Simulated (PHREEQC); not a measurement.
PHREEQC input (Pitzer model, pitzer.dat):

```
SOLUTION 1
  temp 25
  units mol/kgw
  pH 7 charge
  Cl 3.72
  Mg 1.7
  Ca 0.16
END
```

Output (species under 1e-10 mol/kgw left out):

```
Initial solution 1.

-----------------------------Solution composition------------------------------

	Elements           Molality       Moles

	Ca                1.600e-01   1.600e-01
	Cl                3.720e+00   3.720e+00
	Mg                1.700e+00   1.700e+00

----------------------------Description of solution----------------------------

                                       pH  =   5.348      Charge balance
                                       pe  =   4.000
    Specific Conductance (µS/cm,  25°C)  = 119950
                        Density (g/cm³)  =   1.12921
                               Volume (L)  =   1.04464
                        Activity of water  =   0.864
                 Ionic strength (mol/kgw)  =   5.580e+00
                       Mass of water (kg)  =   1.000e+00
                 Total alkalinity (eq/kg)  =  -1.999e-16
                       Temperature (°C)  =  25.00
                  Electrical balance (eq)  =   7.539e-14
 Percent error, 100*(Cat-|An|)/(Cat+|An|)  =   0.00
                               Iterations  =  12
                         Gamma iterations  =   5
                      Osmotic coefficient  =   1.45218
                         Density of water  =   0.99704
                                  Total H  = 1.110124e+02
                                  Total O  = 5.550622e+01

----------------------------Distribution of species----------------------------

                                                    MacInnes  MacInnes
                                MacInnes       Log       Log       Log    mole V
   Species          Molality    Activity  Molality  Activity     Gamma  cm³/mol

   H+              1.101e-06   4.490e-06    -5.958    -5.348     0.610      0.00
   OH-             3.200e-08   1.948e-09    -7.495    -8.710    -1.216      4.17
   H2O             5.551e+01   8.642e-01     1.744    -0.063     0.000     18.07
Ca            1.600e-01
   Ca+2            1.600e-01   2.408e-01    -0.796    -0.618     0.178    -14.44
Cl            3.720e+00
   Cl-             3.720e+00   2.246e+00     0.571     0.351    -0.219     20.03
Mg            1.700e+00
   Mg+2            1.700e+00   3.872e+00     0.230     0.588     0.358    -17.96
   MgOH+           1.069e-06   1.157e-06    -5.971    -5.937     0.034     (0)

------------------------------Saturation indices-------------------------------

  Phase               SI** log IAP   log K(298 K,   1 atm)

  Bischofite       -3.68      0.91    4.59  MgCl2:6H2O
  Brucite          -5.95    -16.83  -10.88  Mg(OH)2
  H2O(g)           -1.57     -0.06    1.50  H2O
  MgCl2_2H2O      -13.39      1.16   14.56  MgCl2:2H2O
  MgCl2_4H2O       -5.94      1.04    6.98  MgCl2:4H2O
  Portlandite     -12.85    -18.04   -5.19  Ca(OH)2

**For a gas, SI = log10(fugacity). Fugacity = pressure * phi / 1 atm.
  For ideal gases, phi = 1.
```

Precipitation was switched off in this run. Rows of some solids may be left out of the saturation table. The pe isn't typed and stays at its default of 4, so the indices of metals, sulfur and redox gases mean little.
